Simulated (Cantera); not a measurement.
Cantera run:

```python
import numpy as np
import cantera as ct

gas_names = """
    N2O Hg NO
""".split()
cond_names = """
    HgO(s)
""".split()


def load(file, names, dense=False):
    # The tables refer to 1 bar. Condensed volumes are neglected.
    table = {s.name: s for s in ct.Species.list_from_file(file)}
    out = []
    for n in names:
        d = dict(table[n].input_data)
        d["thermo"] = dict(d["thermo"], **{"reference-pressure": 1e5})
        if dense:
            d["equation-of-state"] = {"model": "constant-volume", "density": "1e6 g/cm^3"}
        out.append(ct.Species.from_dict(d))
    return out


species = {s.name: s for s in load("nasa_gas.yaml", gas_names) + load("nasa_condensed.yaml", cond_names)}
# Each term lists the table entries of one substance; the one whose range holds T is used.
reactions = {
    'HgO + N2O(g) = Hg(g) + 2 NO(g)':
        [(-1, ['HgO(s)']), (-1, ['N2O']), (1, ['Hg']), (2, ['NO'])],
}


def pick(names, T):
    return next(species[n] for n in names if species[n].thermo.min_temp <= T <= species[n].thermo.max_temp)


results = []
for label, terms in reactions.items():
    print(label)
    print("     T/K   dH/kJ  dS/(J/K)   dG/kJ   log10 K")
    for T in [300, 375, 450, 525, 600, 675, 750]:
        used = [(nu, pick(names, T)) for nu, names in terms]
        dH = sum(nu * s.thermo.h(T) for nu, s in used) / 1e6
        dS = sum(nu * s.thermo.s(T) for nu, s in used) / 1e3
        dG = dH - T * dS / 1e3
        logK = -dG * 1e6 / (ct.gas_constant * T * np.log(10))
        results.append((label, T, dH, dS, dG, logK, [s.name for _, s in used]))
        print(f"{T:8g} {dH:8.1f} {dS:8.1f} {dG:8.1f} {logK:8.2f}")
```

Result:

```
HgO + N2O(g) = Hg(g) + 2 NO(g)
     T/K   dH/kJ  dS/(J/K)   dG/kJ   log10 K
     300    253.1    306.2    161.3   -28.08
     375    252.7    304.9    138.3   -19.27
     450    251.9    302.9    115.5   -13.41
     525    250.7    300.6     92.9    -9.24
     600    249.4    298.2     70.4    -6.13
     675    247.8    295.8     48.2    -3.73
     750    246.2    293.5     26.1    -1.82
```

Cantera with NASA thermochemical tables; ideal gases at 1 bar, condensed phases pure. Condensed species are held in their standard states even where they would react or evaporate.
